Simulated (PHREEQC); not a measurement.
Predominance of Mn at 25 °C: total Mn 0.0001 mol/kgw, C(4) 0.0019, in an inert sodium salt; pH is set by adding NaOH or an inert acid, and the ionic strength runs from 0.11 to 0.25 mol/kgw over the map. No CO2 enters from the air. The second axis is pe, inside the stability field of water, with full redox equilibrium; C(-4) is shut off. Only these solids could form: Rhodochrosite, Pyrochroite, Pyrolusite, Manganite, Hausmannite, Bixbyite.  Each point names the form that holds most of the Mn.

Equilibrium calculation in PHREEQC: ion-association model, wateq4f.dat.

Which form predominates at each of these points? (1) pH 8, pe 11 (Eh 0.65 V); (2) pH 13, pe -2 (Eh -0.12 V); (3) pH 13, pe -10 (Eh -0.59 V); (4) pH 12, pe 0 (Eh 0.00 V); (5) pH 13, pe -9 (Eh -0.53 V).

(1) Pyrolusite (solid); (2) Hausmannite (solid); (3) Pyrochroite (solid); (4) Hausmannite (solid); (5) Pyrochroite (solid).

Phases and species missing from the database can't appear, and slow reactions may keep a real system off this map.
